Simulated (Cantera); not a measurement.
Input (Python, Cantera):

```python
import numpy as np
import cantera as ct

gas = ct.Solution("gri30.yaml")


def delay(T, t_max=10):
    gas.TPX = T, 1000000, {'CH3OH': 1, 'O2': 2.94, 'N2': 11.1}
    reactor = ct.IdealGasConstPressureReactor(gas, clone=False)
    net = ct.ReactorNet([reactor])
    net.rtol, net.atol = 1e-8, 1e-16
    while net.time < t_max:
        t_old, T_old = net.time, reactor.T
        net.step()
        if reactor.T > T + 400:  # ignition: a rise of 400 K
            return t_old + (T + 400 - T_old) / (reactor.T - T_old) * (net.time - t_old)
    return np.nan


taus = []
for T in [1425, 1500, 1575, 1650, 1725]:
    taus.append(delay(T))
    print(f"T0 = {T:6g} K   tau = {taus[-1]:.4e} s")

# d ln(tau) / d ln(k), from doubling and halving each rate constant
T, sens = 1725, []
for i in range(gas.n_reactions):
    gas.set_multiplier(2.0, i)
    up = delay(T)
    gas.set_multiplier(0.5, i)
    down = delay(T)
    gas.set_multiplier(1.0, i)
    sens.append((np.log(up / down) / np.log(4.0), gas.reaction(i).equation))
sens.sort(key=lambda x: -abs(x[0]))
print(f"sensitivities at {T} K")
for s, eq in sens[:10]:
    print(f"{s:8.3f}  {eq}")
```

Output:

```
T0 =   1425 K   tau = 8.2532e-05 s
T0 =   1500 K   tau = 3.9302e-05 s
T0 =   1575 K   tau = 2.0713e-05 s
T0 =   1650 K   tau = 1.1810e-05 s
T0 =   1725 K   tau = 7.1537e-06 s
sensitivities at 1725 K
  -0.235  2 OH (+M) <=> H2O2 (+M)
  -0.222  H + O2 <=> O + OH
  -0.178  CH3OH + OH <=> CH3O + H2O
  -0.177  CH2O + HO2 <=> H2O2 + HCO
  -0.165  CH3 + OH (+M) <=> CH3OH (+M)
  -0.153  CH2(S) + H2O (+M) <=> CH3OH (+M)
   0.122  H2O2 + OH <=> H2O + HO2
   0.108  HO2 + OH <=> H2O + O2
   0.094  CH3OH + H <=> CH2OH + H2
  -0.060  CH2O + OH <=> H2O + HCO
```

Computed with Cantera and GRI-Mech 3.0 (53 species, 325 reactions). GRI-Mech 3.0 was tuned for natural gas; its chemistry of methanol as a main component is partial and can be far from experiment.
